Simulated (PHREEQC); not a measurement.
Model water analysis in mg/kgw, 20 °C, pH 7.7, pe 2.4:

| constituent | mg/kgw |
|---|---|
| Na | 38 |
| K | 1.84 |
| Ca | 76.8 |
| Mg | 63.2 |
| Cl | 44 |
| S(6) as SO4 | 192 |
| Alkalinity as HCO3 | 330 |
| Ba | 0.216 |
| Sr | 4.32 |
| Mn(2) | 0.408 |

Na is adjusted to close the charge balance.
Valence states are taken as typed.

Equilibrium calculation in PHREEQC: ion-association model, phreeqc.dat.

This is a speciation only: nothing precipitates in the calculation.

Task: Order these Ba species by the share of Ba that they hold, largest first: BaSO4, BaCO3, BaHCO3+, Ba+2.

Result: Ba+2 (76 %), BaSO4 (22 %), BaHCO3+ (2.0 %), BaCO3 (0.21 %)

Task: Order these Mg species by the share of Mg that they hold, largest first: MgSO4, Mg+2, MgHCO3+, MgCO3.

Result: Mg+2 (86 %), MgSO4 (11 %), MgHCO3+ (3.2 %), MgCO3 (0.46 %)

The pH is 7.70 and the ionic strength 0.0150 mol/kgw. Examples of supersaturated solids here: Barite, Rhodochrosite. Others may be too.
